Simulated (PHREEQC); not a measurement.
PHREEQC input (ion-association model, wateq4f.dat):

```
SOLUTION 1
  temp 20
  units mol/kgw
  pH 7 charge
  Cl 0.0011
  S(6) 0.074053
  Ni 5.3e-05
  Na 0.148
END
```

Output (species under 1e-10 mol/kgw left out):

```
Initial solution 1.

-----------------------------Solution composition------------------------------

	Elements           Molality       Moles

	Cl                1.100e-03   1.100e-03
	Na                1.480e-01   1.480e-01
	Ni                5.300e-05   5.300e-05
	S(6)              7.405e-02   7.405e-02

----------------------------Description of solution----------------------------

                                       pH  =   3.493      Charge balance
                                       pe  =   4.000
                        Activity of water  =   0.996
                 Ionic strength (mol/kgw)  =   1.979e-01
                       Mass of water (kg)  =   1.000e+00
                 Total alkalinity (eq/kg)  =  -1.100e-03
                       Temperature (°C)  =  20.00
                  Electrical balance (eq)  =  -2.928e-15
 Percent error, 100*(Cat-|An|)/(Cat+|An|)  =  -0.00
                               Iterations  =   7
                                  Total H  = 1.110135e+02
                                  Total O  = 5.580243e+01

----------------------------Distribution of species----------------------------

                                               Log       Log       Log    mole V
   Species          Molality    Activity  Molality  Activity     Gamma  cm³/mol

   H+              4.021e-04   3.214e-04    -3.396    -3.493    -0.097      0.00
   H2O             5.551e+01   9.964e-01     1.744    -0.002     0.000     18.05
Cl            1.100e-03
   Cl-             1.100e-03   7.859e-04    -2.959    -3.105    -0.146     (0)
   NiCl+           2.171e-08   1.625e-08    -7.663    -7.789    -0.126     (0)
Na            1.480e-01
   Na+             1.360e-01   1.015e-01    -0.866    -0.994    -0.127     (0)
   NaSO4-          1.196e-02   8.951e-03    -1.922    -2.048    -0.126     (0)
Ni            5.300e-05
   NiSO4           2.669e-05   2.793e-05    -4.574    -4.554     0.020     (0)
   Ni+2            2.620e-05   8.233e-06    -4.582    -5.084    -0.503     (0)
   Ni(SO4)2-2      9.064e-08   2.848e-08    -7.043    -7.545    -0.503     (0)
   NiCl+           2.171e-08   1.625e-08    -7.663    -7.789    -0.126     (0)
S(6)          7.405e-02
   SO4-2           6.137e-02   1.818e-02    -1.212    -1.741    -0.528     (0)
   NaSO4-          1.196e-02   8.951e-03    -1.922    -2.048    -0.126     (0)
   HSO4-           6.979e-04   5.104e-04    -3.156    -3.292    -0.136     (0)
   NiSO4           2.669e-05   2.793e-05    -4.574    -4.554     0.020     (0)
   Ni(SO4)2-2      9.064e-08   2.848e-08    -7.043    -7.545    -0.503     (0)

------------------------------Saturation indices-------------------------------

  Phase               SI** log IAP   log K(293 K,   1 atm)

  Bunsenite       -10.85      1.90   12.75  NiO
  H2(g)           -14.99    -18.11   -3.13  H2
  H2O(g)           -1.64     -0.00    1.64  H2O
  Halite           -5.67     -4.10    1.57  NaCl
  Mirabilite       -2.39     -3.74   -1.35  Na2SO4:10H2O
  Morenosite       -4.44     -6.84   -2.40  NiSO4:7H2O
  Ni(OH)2          -8.52      1.90   10.42  Ni(OH)2
  Ni4(OH)6SO4     -33.13     -1.13   32.00  Ni4(OH)6SO4
  O2(g)           -54.94    -57.80   -2.85  O2
  Retgersite       -4.78     -6.83   -2.05  NiSO4:6H2O
  Thenardite       -3.56     -3.73   -0.17  Na2SO4

**For a gas, SI = log10(fugacity). Fugacity = pressure * phi / 1 atm.
  For ideal gases, phi = 1.
```

This is a speciation only: nothing precipitates in the calculation. Rows of some solids may be left out of the saturation table. The pe isn't typed and stays at its default of 4, so the indices of metals, sulfur and redox gases mean little.
